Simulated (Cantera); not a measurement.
## Premixed flame

A freely propagating, adiabatic, planar premixed flame of 5.34 % C₂H₆, 19.9 % O₂, 74.8 % N₂, unburnt at 300 K and 1.00 bar; mixture-averaged transport, grid criteria slope 0.08 and curve 0.16, no radiation.

Model: GRI-Mech 3.0 (53 species, 325 reactions), integrated in Cantera. Burning velocities carry a grid error of a few per cent, more on coarse grids.

| z (mm) | T (K) | u (m/s) | x C₂H₆ | x O₂ | x CH₂CO | x H | x HCN | x CH₃ |
|---|---|---|---|---|---|---|---|---|
| -1.17 | 300 | 0.406 | 0.0534 | 0.199 | <1e-8 | <1e-8 | <1e-8 | <1e-8 |
| -0.783 | 301 | 0.408 | 0.0533 | 0.198 | 2.56e-8 | <1e-8 | <1e-8 | <1e-8 |
| -0.587 | 306 | 0.416 | 0.0532 | 0.198 | 2.39e-7 | <1e-8 | <1e-8 | <1e-8 |
| -0.391 | 356 | 0.485 | 0.0524 | 0.193 | 5.69e-6 | <1e-8 | 2.14e-8 | <1e-8 |
| -0.196 | 777 | 1.09 | 0.0392 | 0.157 | 0.000166 | 7.85e-6 | 3.99e-7 | 5.63e-5 |
| -0.0978 | 1223 | 1.74 | 0.0187 | 0.115 | 0.000530 | 0.000200 | 1.02e-6 | 0.00115 |
| 0 | 1640 | 2.37 | 0.00140 | 0.0675 | 0.000662 | 0.00222 | 1.96e-6 | 0.00162 |
| 0.0978 | 1799 | 2.60 | 3.24e-6 | 0.0416 | 0.000102 | 0.00510 | 1.53e-6 | 8.55e-5 |
| 0.196 | 1851 | 2.66 | <1e-8 | 0.0327 | 3.85e-6 | 0.00614 | 5.48e-7 | 2.62e-6 |
| 0.391 | 1914 | 2.73 | <1e-8 | 0.0273 | <1e-8 | 0.00579 | 5.92e-8 | <1e-8 |
| 0.783 | 1991 | 2.82 | <1e-8 | 0.0238 | <1e-8 | 0.00419 | <1e-8 | <1e-8 |
| 1.57 | 2071 | 2.92 | <1e-8 | 0.0207 | <1e-8 | 0.00241 | <1e-8 | <1e-8 |
| 3.13 | 2139 | 3.01 | <1e-8 | 0.0178 | <1e-8 | 0.00123 | <1e-8 | <1e-8 |
x: mole fraction of selected species; z is measured from the peak of heat release.

| Property | Result |
|---|---|
| laminar burning velocity | 40.6 cm/s |
| thermal thickness | 0.391 mm |
| peak x(CH₂CO) | 0.000752 |
| peak x(H) | 0.00621 |
| peak x(HCN) | 2.07e-6 |
| peak x(CH₃) | 0.00221 |
